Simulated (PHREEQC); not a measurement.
PHREEQC input (ion-association model, wateq4f.dat):

```
SOLUTION 1
  temp 25
  units mol/kgw
  pH 7 charge
  As(5) 0.035
  Na 0.07
  Cl 0.22
END
```

Output (species under 1e-10 mol/kgw left out):

```
Initial solution 1.

-----------------------------Solution composition------------------------------

	Elements           Molality       Moles

	As(5)             3.500e-02   3.500e-02
	Cl                2.200e-01   2.200e-01
	Na                7.000e-02   7.000e-02

----------------------------Description of solution----------------------------

                                       pH  =   0.919      Charge balance
                                       pe  =   4.000
                        Activity of water  =   0.992
                 Ionic strength (mol/kgw)  =   2.219e-01
                       Mass of water (kg)  =   1.000e+00
                 Total alkalinity (eq/kg)  =  -1.850e-01
                       Temperature (°C)  =  25.00
                  Electrical balance (eq)  =   4.669e-17
 Percent error, 100*(Cat-|An|)/(Cat+|An|)  =   0.00
                               Iterations  =  10
                                  Total H  = 1.112674e+02
                                  Total O  = 5.564622e+01

----------------------------Distribution of species----------------------------

                                               Log       Log       Log    mole V
   Species          Molality    Activity  Molality  Activity     Gamma  cm³/mol

   H+              1.519e-01   1.206e-01    -0.818    -0.919    -0.100      0.00
   H2O             5.551e+01   9.919e-01     1.744    -0.004     0.000     18.07
As(5)         3.500e-02
   H3AsO4          3.305e-02   3.479e-02    -1.481    -1.459     0.022     (0)
   H2AsO4-         1.948e-03   1.446e-03    -2.711    -2.840    -0.129     (0)
   HAsO4-2         2.731e-09   8.296e-10    -8.564    -9.081    -0.517     (0)
Cl            2.200e-01
   Cl-             2.200e-01   1.548e-01    -0.658    -0.810    -0.153     (0)
Na            7.000e-02
   Na+             7.000e-02   5.168e-02    -1.155    -1.287    -0.132     (0)

------------------------------Saturation indices-------------------------------

  Phase               SI** log IAP   log K(298 K,   1 atm)

  As2O5(cr)       -11.13     -2.91    8.23  As2O5
  H2(g)            -9.84    -12.99   -3.15  H2
  H2O(g)           -1.51     -0.00    1.51  H2O
  Halite           -3.68     -2.10    1.58  NaCl
  O2(g)           -63.52    -66.41   -2.89  O2

**For a gas, SI = log10(fugacity). Fugacity = pressure * phi / 1 atm.
  For ideal gases, phi = 1.
```

This is a speciation only: nothing precipitates in the calculation. Species that the database lacks are ignored. Rows of some solids may be left out of the saturation table. The pe isn't typed and stays at its default of 4, so the indices of metals, sulfur and redox gases mean little.
